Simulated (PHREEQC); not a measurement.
Synthetic water in mg/kgw, 50 °C, pH 6.87, pe 12.3: Na 53.4; K 72.5; Ca 21.2; Mg 6.19; Cl 50.6; S(6) as SO4 84.2; Alkalinity as HCO3 160; N(5) as NO3 0.886; Ba 0.186; Cd 0.911.

Cl is adjusted to close the charge balance.
Valence states are taken as typed.

The numbers come from PHREEQC with the ion-association model, phreeqc.dat.

### Question
The ionic strength comes out as 0.00705 mol/kgw. What activity coefficients do Na+, MgHCO3+, Ba+2, CO3-2, NO3- get?

### Answer
Na+ 0.91, MgHCO3+ 0.91, Ba+2 0.69, CO3-2 0.70, NO3- 0.91.

No solid was allowed to form. The solution is supersaturated, for example in Otavite, Barite, so a real one may precipitate; this is no full list. Complexes and solids missing from the database can't appear. Away from 25 °C the constants follow the database's enthalpies or fits; those with neither stay at their 25 °C values.
